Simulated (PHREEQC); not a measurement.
A solution holds 0.192 mol KOH, 8e-06 mol H4SiO4 and 0.00027 mol CO2 per kg of water, at 13 °C. Closed to the air; pH follows from the charge balance.

Model: ion-association model, wateq4f.dat, run in PHREEQC.

Give the saturation index SI = log(IAP/K) of Chalcedony (SiO2), Quartz (SiO2), before anything precipitates. Which could form?

Chalcedony -5.60; Quartz -5.13. All of them are undersaturated. (pH 13.56.)

Away from 25 °C the constants follow the database's enthalpies or fits; those with neither stay at their 25 °C values.
